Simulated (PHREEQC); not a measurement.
A solution holds 2.3 mol/kgw KOH and 1.6 mol/kgw Na2SO4, at 25 °C. Closed to the air; pH follows from the charge balance.

Model: Pitzer model, pitzer.dat, run in PHREEQC.

### Question
Give the saturation index SI = log(IAP/K) of Mirabilite (Na2SO4:10H2O), Thenardite (Na2SO4), Arcanite (K2SO4), Glaserite (NaK3(SO4)2), before anything precipitates. Which could form?

### Answer
Mirabilite -0.64; Thenardite -0.93; Arcanite +0.39; Glaserite +0.96. Supersaturated: Arcanite, Glaserite. (pH 14.46.)

In brines, pH and single-ion activities rest on the MacInnes convention.

A positive SI says that a solid can form, not how fast.
